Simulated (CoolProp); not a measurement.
A single-stage vapour-compression cycle with the fluid: evaporating at 301.15 K (dew point), condensing at 334.15 K (bubble point), superheat 8 K, subcooling 0 K, compressor efficiency 0.7, no pressure losses. The same conditions are run with several fluids, on thermodynamics alone (safety and materials aside).

The numbers come from the reference Helmholtz-energy equation of state of each fluid (R143a: Lemmon and Jacobsen 2000; R124: de Vries 1995; cyclopentane: Gedanitz 2015; R1234ze(E): Thol 2016; R365MFC: Lemmon 2016; propane: Lemmon 2009) in CoolProp.

Q: Rank R143a, R124, cyclopentane, R1234ze(E), R365MFC, propane by cooling COP, highest first.

A: cyclopentane (5.81), R365MFC (5.52), R124 (5.24), R1234ze(E) (5.09), propane (4.87), R143a (4.14)

```json
[
 {"fluid": "R143a", "pressure ratio": "2.15", "discharge temperature (K)": "351.9", "refrigerating effect (kJ/kg)": "103", "volumetric capacity (kJ/m³)": "6020"},
 {"fluid": "R124", "pressure ratio": "2.44", "discharge temperature (K)": "345.8", "refrigerating effect (kJ/kg)": "112", "volumetric capacity (kJ/m³)": "2780"},
 {"fluid": "cyclopentane", "pressure ratio": "3.08", "discharge temperature (K)": "355.7", "refrigerating effect (kJ/kg)": "351", "volumetric capacity (kJ/m³)": "465"},
 {"fluid": "R1234ze(E)", "pressure ratio": "2.40", "discharge temperature (K)": "346.1", "refrigerating effect (kJ/kg)": "124", "volumetric capacity (kJ/m³)": "3430"},
 {"fluid": "R365MFC", "pressure ratio": "3.17", "discharge temperature (K)": "339.4", "refrigerating effect (kJ/kg)": "155", "volumetric capacity (kJ/m³)": "590"},
 {"fluid": "propane", "pressure ratio": "2.10", "discharge temperature (K)": "350.5", "refrigerating effect (kJ/kg)": "249", "volumetric capacity (kJ/m³)": "5270"}
]
```
